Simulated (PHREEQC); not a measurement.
Model water analysis in mmol/kgw, 25 °C, pH 7.35:

```tsv
constituent	mmol/kgw
Na	58.4
K	17.7
Ca	1.19
Mg	10.3
Cl	82.3
S(6)	9.61
Alkalinity (meq/kgw)	0.00697
B	0.111
Ba	0.01
```

Valence states are taken as typed.

Equilibrium calculation in PHREEQC: Pitzer model, pitzer.dat.

Precipitation was switched off in this run.

Task: Order these C species by the share of C that they hold, largest first: MgCO3, CO2, CO3-2, HCO3-.

Result: HCO3- (92 %), CO2 (7.2 %), CO3-2 (0.27 %), MgCO3 (0.22 %)

The pH is 7.35 and the ionic strength 0.121 mol/kgw. The solution is supersaturated, for example in Barite, so a real one may precipitate; this is no full list. Complexes and solids missing from the database can't appear.
